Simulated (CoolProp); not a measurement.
R1234yf at 298.15 K and 1.44 MPa flows at 11 m/s in a round tube of 1 mm bore and 1.5 µm roughness, fully developed (64/Re and Nu = 3.66 if laminar; Colebrook and Gnielinski if turbulent). Each further row changes one setting.

Model: reference Helmholtz-energy equation of state, Lemmon 2022, in CoolProp.

```tsv
case	Reynolds number	Darcy friction factor	pressure drop (Pa/m)	heat-transfer coefficient (W/(m² K))	mass flow (kg/h)
as stated	81400	0.0241	1600000	27400	34.1
velocity 22 m/s	163000	0.0230	6110000	53200	68.3
diameter 2 mm	163000	0.0203	675000	24100	137
```

Viscosity comes from a separate model (Bell 2016), an estimate that may be off by 10 % or more. Thermal conductivity comes from a separate model (Perkins 2011).
